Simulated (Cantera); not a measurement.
**Ignition delay**

Mixture: C2H4 : O2 : N2 = 1 : 2.5 : 22 (molar parts), at 1.80 bar, adiabatic and at constant pressure. Ignition delay is the time to a rise of 400 K.

Detailed kinetics in Cantera: GRI-Mech 3.0 (53 species, 325 reactions). GRI-Mech 3.0 was tuned for natural gas; its chemistry of ethylene as a main component is partial and can be far from experiment. Where the delays flatten at high temperature, the 400 K rule measures the pace of heat release, not the induction time.

| T0 (K) | delay (ms) |
|---|---|
| 1100 | 14.7 |
| 1150 | 2.94 |
| 1200 | 0.699 |
| 1250 | 0.223 |
| 1300 | 0.114 |
| 1350 | 0.0739 |
| 1400 | 0.0532 |
| 1450 | 0.0406 |
| 1500 | 0.0323 |
| 1550 | 0.0264 |

```json
{
 "apparent activation energy between 1450 and 1550 K": "80 kJ/mol"
}
```
